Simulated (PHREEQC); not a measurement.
2.8 mol of Pyrite (FeS2) reacts with 1 kg of water holding 0.0051 mol/kgw Na2CO3 and 0.00019 mol/kgw Na2SO4 at 25 °C by the database's rate law, with log area 0.2 (m² per mol), exponents 0.67, 0.5 (O2) and -0.11 (H+). Oxygen is held at 0.21 atm. No CO2 enters from the air. Precipitation was switched off in this run.

The numbers come from PHREEQC with the ion-association model, phreeqc.dat.

### Question
Predict pH at time (s) = 5680, 9000, 22600, 35800, 358000.

### Answer
```json
[
 {"time (s)": "5680", "pH": "10.79"},
 {"time (s)": "9000", "pH": "10.76"},
 {"time (s)": "22600", "pH": "10.62"},
 {"time (s)": "35800", "pH": "10.48"},
 {"time (s)": "358000", "pH": "7.04"}
]
```

Along this series the solution becomes supersaturated in solids that the run did not let form, among them Goethite. Species that the database lacks are ignored.
